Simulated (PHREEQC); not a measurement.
Part of a PHREEQC output (ion-association model, wateq4f.dat) (species under 1e-09 mol/kgw left out):

```
Initial solution 1.

-----------------------------Solution composition------------------------------

	Elements           Molality       Moles

	C(4)              1.420e-02   1.420e-02
	Na                1.420e-02   1.420e-02
	Se(6)             8.900e-02   8.900e-02

----------------------------Description of solution----------------------------

                                       pH  =   1.031      Charge balance
                                       pe  =   4.000
                        Activity of water  =   0.996
                 Ionic strength (mol/kgw)  =   1.700e-01
                       Mass of water (kg)  =   1.000e+00
                 Total alkalinity (eq/kg)  =  -1.638e-01
                       Total CO2 (mol/kg)  =   1.420e-02
                       Temperature (°C)  =  10.00
                  Electrical balance (eq)  =   5.551e-17
 Percent error, 100*(Cat-|An|)/(Cat+|An|)  =   0.00
                               Iterations  =  10
                                  Total H  = 1.111762e+02
                                  Total O  = 5.589062e+01

----------------------------Distribution of species----------------------------

                                               Log       Log       Log    mole V
   Species          Molality    Activity  Molality  Activity     Gamma  cm³/mol

   H+              1.153e-01   9.310e-02    -0.938    -1.031    -0.093      0.00
   H2O             5.551e+01   9.960e-01     1.744    -0.002     0.000     18.02
C(4)          1.420e-02
   CO2             1.420e-02   1.477e-02    -1.848    -1.831     0.017     (0)
   HCO3-           7.148e-08   5.436e-08    -7.146    -7.265    -0.119     (0)
Na            1.420e-02
   Na+             1.420e-02   1.075e-02    -1.848    -1.968    -0.121     (0)
Se(6)         8.900e-02
   HSeO4-          4.851e-02   3.680e-02    -1.314    -1.434    -0.120     (0)
   SeO4-2          4.049e-02   1.341e-02    -1.393    -1.872    -0.480     (0)

------------------------------Saturation indices-------------------------------

  Phase               SI** log IAP   log K(283 K,   1 atm)

  CO2(g)           -0.56     -1.83   -1.27  CO2
  H2(g)           -10.06    -13.14   -3.08  H2
  H2O(g)           -1.92     -0.00    1.92  H2O
  Nahcolite        -8.54     -9.23   -0.69  NaHCO3
  Natron          -18.75    -20.68   -1.92  Na2CO3:10H2O
  O2(g)           -68.43    -71.19   -2.77  O2
  Thermonatrite   -20.89    -20.66    0.23  Na2CO3:H2O
  Trona           -29.80    -29.89   -0.10  NaHCO3:Na2CO3:2H2O

**For a gas, SI = log10(fugacity). Fugacity = pressure * phi / 1 atm.
  For ideal gases, phi = 1.
```

### Question
What share of the Se does its main species hold, and what mean charge does dissolved Se carry?

### Answer
HSeO4- holds 55 % of the Se; over all its species the charge per Se is -1.45.

Precipitation was switched off in this run. Complexes and solids missing from the database can't appear. Away from 25 °C the constants follow the database's enthalpies or fits; those with neither stay at their 25 °C values. Rows of some solids may be left out of the saturation table. The pe isn't typed and stays at its default of 4, so the indices of metals, sulfur and redox gases mean little. Solids whose constants lack an enthalpy keep their 25 °C log K in the table.
